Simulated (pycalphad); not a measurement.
**Phase fractions of Si-6.85V-78.9Ti (at.%)**

All values are pycalphad results on the COST 507 light-alloy database (1999) (1 atm), not direct measurements. The data set is of 1999 and partly superseded. The system is extrapolated from its subsystems; higher-order compounds may be missing. Amounts are mole fractions of atoms. Diffusion is slow at the low end, where real alloys seldom reach equilibrium.

```
T (K)  liquid  SI3TI5    bcc  SITI3    hcp
-----  ------  ------  -----  -----  -----
1750    1.000       -      -      -      -
1650    0.952   0.048      -      -      -
1550        -   0.275  0.725      -      -
1450        -   0.288  0.712      -      -
1350        -   0.300  0.700      -      -
1250        -   0.133  0.592  0.276      -
1150        -       -  0.500  0.500      -
1050        -       -      ?      ?      -
950         -       -  0.464  0.536      -
850         -       -  0.220  0.553  0.227
750         -       -      ?      ?      ?
650         -       -  0.087  0.566  0.348
550         -       -  0.076  0.566  0.358
```

Problem. Complete the blanks.

Solution. 
- 1050, bcc: 0.480
- 1050, SITI3: 0.520
- 750, bcc: 0.117
- 750, SITI3: 0.564
- 750, hcp: 0.319

Database names, with the compositions (at.%) that they take in these runs: SI3TI5: Ti 63 Si 36; SITI3: Ti 75 Si 25.
